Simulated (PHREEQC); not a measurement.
PHREEQC input (ion-association model, phreeqc.dat):

```
SOLUTION 1
  temp 25
  units mol/kgw
  pH 7 charge
  F 0.850125
  K 0.000125
  Si 0.00034
  Cl 0.1
END
```

Output (species under 1e-10 mol/kgw left out):

```
Initial solution 1.

-----------------------------Solution composition------------------------------

	Elements           Molality       Moles

	Cl                1.000e-01   1.000e-01
	F                 8.501e-01   8.501e-01
	K                 1.250e-04   1.250e-04
	Si                3.400e-04   3.400e-04

----------------------------Description of solution----------------------------

                                       pH  =   0.978      Charge balance
                                       pe  =   4.000
    Specific Conductance (µS/cm,  25°C)  = 43457
                        Density (g/cm³)  =   1.00532
                               Volume (L)  =   1.01527
                        Activity of water  =   0.982
                 Ionic strength (mol/kgw)  =   1.295e-01
                       Mass of water (kg)  =   1.000e+00
                 Total alkalinity (eq/kg)  =  -9.500e-01
                       Temperature (°C)  =  25.00
                  Electrical balance (eq)  =  -9.901e-16
 Percent error, 100*(Cat-|An|)/(Cat+|An|)  =  -0.00
                               Iterations  =  12
                                  Total H  = 1.119611e+02
                                  Total O  = 5.550622e+01

----------------------------Distribution of species----------------------------

                                               Log       Log       Log    mole V
   Species          Molality    Activity  Molality  Activity     Gamma  cm³/mol

   H+              1.290e-01   1.051e-01    -0.889    -0.978    -0.089      0.00
   H2O             5.551e+01   9.820e-01     1.744    -0.008     0.000     18.07
Cl            1.000e-01
   Cl-             1.000e-01   7.478e-02    -1.000    -1.126    -0.126     18.38
F             8.501e-01
   HF              7.982e-01   8.223e-01    -0.098    -0.085     0.013     12.50
   HF2-            2.145e-02   1.645e-02    -1.669    -1.784    -0.115     22.37
   F-              7.032e-03   5.215e-03    -2.153    -2.283    -0.130     -1.01
   SiF6-2          3.400e-04   1.175e-04    -3.469    -3.930    -0.461     43.81
K             1.250e-04
   K+              1.250e-04   9.312e-05    -3.903    -4.031    -0.128      9.27
Si            3.400e-04
   SiF6-2          3.400e-04   1.175e-04    -3.469    -3.930    -0.461     43.81

------------------------------Saturation indices-------------------------------

  Phase               SI** log IAP   log K(298 K,   1 atm)

  Chalcedony      -12.96    -16.52   -3.55  SiO2
  H2(g)           -10.01    -13.11   -3.10  H2
  H2O(g)           -1.51     -0.01    1.50  H2O
  O2(g)           -63.29    -66.18   -2.89  O2
  Quartz          -12.54    -16.52   -3.98  SiO2
  SiO2(a)         -13.80    -16.52   -2.71  SiO2
  Sylvite          -6.06     -5.16    0.90  KCl

**For a gas, SI = log10(fugacity). Fugacity = pressure * phi / 1 atm.
  For ideal gases, phi = 1.
```

No solid was allowed to form. Species that the database lacks are ignored. SiF6-2 is the database's only silicon fluoride. Rows of some solids may be left out of the saturation table. The pe isn't typed and stays at its default of 4, so the indices of metals, sulfur and redox gases mean little. The printed conductance leaves out ions that have no diffusion coefficient in the database.
